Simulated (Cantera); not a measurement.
Cantera run, input and output.

```python
import numpy as np
import cantera as ct

gas = ct.Solution("gri30.yaml")
gas.TPX = 1250, 970000, {'C2H6': 0.0062, 'O2': 0.01, 'N2': 1}
reactor = ct.IdealGasConstPressureReactor(gas, energy="off", clone=False)
net = ct.ReactorNet([reactor])
net.rtol, net.atol = 1e-08, 1e-18
show = ['C2H6', 'O2', 'NO', 'H2O', 'C2H4', 'H2', 'HO2']
times = np.geomspace(1e-06, 5, 10)

steps = ct.SolutionArray(gas, extra=["t"])
rows = []
print(f"{'t/s':>10s}{'T/K':>9s}{'P/Pa':>11s}" + "".join(f"{s:>11s}" for s in show))
for t in times:
    while net.time < t:
        t_next = net.step()
        steps.append(gas.state, t=t_next)
    rows.append([np.interp(t, steps.t, y) for y in (steps.T, steps.P, *steps(*show).X.T)])
    print(f"{t:10.3e}{rows[-1][0]:9.1f}{rows[-1][1]:11.4g}" + "".join(f"{x:11.3e}" for x in rows[-1][2:]))
rate = np.gradient(steps.T, steps.t)
print("integrator steps:", len(steps.t))
if steps.T.max() > steps.T[0] + 200:
    print(f"time of steepest temperature rise: {steps.t[rate.argmax()]:.4e} s")
gas.TPX = 1250, 970000, {'C2H6': 0.0062, 'O2': 0.01, 'N2': 1}
gas.equilibrate("TP")
print(f"equilibrium (TP): T = {gas.T:.1f} K  " + "  ".join(f"{s} {gas[s].X[0]:.3e}" for s in show))
```

Output:

```
       t/s      T/K       P/Pa       C2H6         O2         NO        H2O       C2H4         H2        HO2
 1.000e-06   1250.0    9.7e+05  6.101e-03  9.841e-03  2.334e-21  3.509e-11  1.706e-10  1.621e-10  6.854e-11
 5.550e-06   1250.0    9.7e+05  6.101e-03  9.841e-03  2.139e-19  2.184e-09  1.554e-08  8.867e-09  5.427e-09
 3.081e-05   1250.0    9.7e+05  6.099e-03  9.840e-03  4.085e-17  1.715e-07  1.228e-06  7.370e-07  4.086e-07
 1.710e-04   1250.0    9.7e+05  6.017e-03  9.812e-03  2.586e-14  2.050e-05  7.546e-05  4.937e-05  1.356e-05
 9.491e-04   1250.0    9.7e+05  1.360e-03  7.131e-03  2.578e-10  3.139e-03  3.259e-03  3.114e-03  2.841e-05
 5.268e-03   1250.0    9.7e+05  4.336e-05  1.165e-03  1.709e-09  8.177e-03  9.242e-04  5.499e-03  1.861e-06
 2.924e-02   1250.0    9.7e+05  1.181e-05  2.402e-04  1.067e-09  8.871e-03  4.175e-04  5.748e-03  1.725e-07
 1.623e-01   1250.0    9.7e+05  3.014e-06  4.246e-05  7.119e-10  8.967e-03  2.478e-04  5.875e-03  9.761e-09
 9.008e-01   1250.0    9.7e+05  8.842e-07  4.392e-06  4.099e-10  8.921e-03  1.840e-04  5.983e-03  3.220e-10
 5.000e+00   1250.0    9.7e+05  6.156e-07  1.309e-08  8.380e-11  8.746e-03  1.693e-04  6.150e-03  7.017e-13
integrator steps: 1982
equilibrium (TP): T = 1250.0 K  C2H6 3.352e-16  O2 1.831e-17  NO 2.939e-12  H2O 5.003e-03  C2H4 3.103e-14  H2 1.303e-02  HO2 8.146e-21
```

Model: GRI-Mech 3.0 (53 species, 325 reactions), integrated in Cantera.
